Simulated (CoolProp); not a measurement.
A simple Rankine cycle with acetone: condensing at 314.15 K, boiler at 1.29 MPa, turbine inlet 549 K, turbine efficiency 0.85, pump efficiency 0.8, no recuperator. Each further row changes one setting.

The numbers come from the reference Helmholtz-energy equation of state, Lemmon 2006 in CoolProp. It is a short technical equation, of lower accuracy than the large ones.

```tsv
case	thermal efficiency (%)	net work (kJ/kg)	heat in (kJ/kg)	turbine exit temperature (K)	volume ratio over the turbine
as stated	19.4	174	893	442.3	19.2
condensing temperature 306.15 K	20.8	189	910	432.7	25.7
boiler pressure 0.903 MPa	17.6	158	901	455.8	13.5
turbine efficiency 0.75	17.1	153	893	454.2	19.7
```
